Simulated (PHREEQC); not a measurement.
Model water analysis in mg/kgw, 14 °C, pH 3.85:

```csv
constituent,mg/kgw
Na,4140
K,66
Ca,403
Mg,171
Cl,668
S(6) as SO4,5270
Ba,2.75
```

Valence states are taken as typed.

Computed with PHREEQC (Pitzer model, pitzer.dat).

**Question.** The ionic strength comes out as 0.244 mol/kgw. What activity coefficients do K+, Ba+2, Na+, Cl-, Mg+2 get?

**Answer.** K+ 0.70, Ba+2 0.19, Na+ 0.71, Cl- 0.70, Mg+2 0.21. Single-ion values are on the MacInnes scale.

No solid was allowed to form. Saturation is exceeded, for instance for Barite; the values hold only as long as no solid forms. Constants without temperature data keep their 25 °C values here.
